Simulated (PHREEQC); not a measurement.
KOH is added in steps, without added water, to 1 kg of water holding 4.4 mmol/kgw HF, 4.1 mmol/kgw NH4HF2, 0.085 mmol/kgw H4SiO4 and 23 mmol/kgw H3PO4, at 20 °C. Oxygen alone is held at its pressure in air (log pO2 = -0.68). No CO2 enters from the air. The run lets Chalcedony precipitate or redissolve, and no other solid.

Base run: PHREEQC, ion-association model, wateq4f.dat. Each further column changes one thing. The table gives pH.

| KOH added (mol) | base | temperature from 20 to 80 °C | diluted 100-fold with water | no solid may form |
|---|---|---|---|---|
| 0 | 2.10 | 2.24 | 3.57 | 2.10 |
| 0.01233 | 2.53 | ___ | 12.18 | 2.53 |
| 0.02467 | 3.29 | 3.68 | 12.48 | 3.29 |
| 0.037 | 6.46 | ___ | ___ | 6.46 |
| 0.04933 | 7.45 | 7.23 | ___ | 7.45 |
| 0.06167 | 10.96 | ___ | 12.86 | 10.96 |
| 0.074 | 11.76 | ___ | 12.93 | 11.76 |

### Question
Complete the blanks.

### Answer

- 0.01233, temperature from 20 to 80 °C: 2.76
- 0.037, temperature from 20 to 80 °C: 6.30
- 0.037, diluted 100-fold with water: 12.65
- 0.04933, diluted 100-fold with water: 12.77
- 0.06167, temperature from 20 to 80 °C: 9.87
- 0.074, temperature from 20 to 80 °C: 10.57

wateq4f.dat counts part of the HF as a dimer, H2F2, which phreeqc.dat doesn't know; its constant is uncertain. H3PO4, which wateq4f.dat lacks, is added to it with the constant of phreeqc.dat. SiF6-2 is the database's only silicon fluoride. Away from 25 °C the constants follow the database's enthalpies or fits; those with neither stay at their 25 °C values.
